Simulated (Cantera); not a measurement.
An adiabatic, constant-volume homogeneous reactor starts with CH4 : O2 : N2 = 1 : 1.43 : 5.37 (molar parts), equivalence ratio 1.4, at 1125 K and 0.260 bar. Integrator tolerance rtol = 1e-08.

Computed with Cantera and GRI-Mech 3.0 (53 species, 325 reactions).

Q: What does this change do: pressure from 0.260 bar to 5.00 bar?

A: 
```json
[
 {"quantity": "temperature at 0.500 s", "before": "1311 K", "after": "2895 K"},
 {"quantity": "equilibrium temperature", "before": "2710 K", "after": "2895 K"},
 {"quantity": "x(CH4) at 0.500 s", "before": "0.104 (gas-phase equilibrium <1e-12)", "after": "1.29e-11 (gas-phase equilibrium 1.48e-11)"},
 {"quantity": "x(O2) at 0.500 s", "before": "0.162 (gas-phase equilibrium 0.00258)", "after": "0.000672 (gas-phase equilibrium 0.000672)"},
 {"quantity": "x(H2O2) at 0.500 s", "before": "2.55e-5 (gas-phase equilibrium 7.24e-8)", "after": "2.47e-7 (gas-phase equilibrium 2.47e-7)"},
 {"quantity": "x(C2H2) at 0.500 s", "before": "1.12e-5 (gas-phase equilibrium <1e-12)", "after": "<1e-12 (gas-phase equilibrium <1e-12)"},
 {"quantity": "x(CH2CO) at 0.500 s", "before": "0.000108 (gas-phase equilibrium <1e-12)", "after": "<1e-12 (gas-phase equilibrium <1e-12)"},
 {"quantity": "time of steepest temperature rise", "before": "not reached", "after": "31.2 ms"}
]
```

Q: What does this change do: 0.18 parts H2O added?

A: 
```json
[
 {"quantity": "temperature at 0.500 s", "before": "1311 K", "after": "1171 K"},
 {"quantity": "equilibrium temperature", "before": "2710 K", "after": "2684 K"},
 {"quantity": "x(CH4) at 0.500 s", "before": "0.104 (gas-phase equilibrium <1e-12)", "after": "0.119 (gas-phase equilibrium <1e-12)"},
 {"quantity": "x(O2) at 0.500 s", "before": "0.162 (gas-phase equilibrium 0.00258)", "after": "0.174 (gas-phase equilibrium 0.00246)"},
 {"quantity": "x(H2O2) at 0.500 s", "before": "2.55e-5 (gas-phase equilibrium 7.24e-8)", "after": "5.51e-6 (gas-phase equilibrium 7.36e-8)"},
 {"quantity": "x(C2H2) at 0.500 s", "before": "1.12e-5 (gas-phase equilibrium <1e-12)", "after": "4.66e-7 (gas-phase equilibrium <1e-12)"},
 {"quantity": "x(CH2CO) at 0.500 s", "before": "0.000108 (gas-phase equilibrium <1e-12)", "after": "6.52e-6 (gas-phase equilibrium <1e-12)"}
]
```

Q: What does this change do: initial temperature 1125 to 1450 K?

A: 
```csv
quantity,before,after
temperature at 0.500 s,1311 K,2795 K
equilibrium temperature,2710 K,2795 K
x(CH4) at 0.500 s,0.104 (gas-phase equilibrium <1e-12),<1e-12 (gas-phase equilibrium <1e-12)
x(O2) at 0.500 s,0.162 (gas-phase equilibrium 0.00258),0.00483 (gas-phase equilibrium 0.00483)
x(H2O2) at 0.500 s,2.55e-5 (gas-phase equilibrium 7.24e-8),9.50e-8 (gas-phase equilibrium 9.50e-8)
x(C2H2) at 0.500 s,1.12e-5 (gas-phase equilibrium <1e-12),<1e-12 (gas-phase equilibrium <1e-12)
x(CH2CO) at 0.500 s,0.000108 (gas-phase equilibrium <1e-12),<1e-12 (gas-phase equilibrium <1e-12)
time of steepest temperature rise,not reached,5.92 ms
```
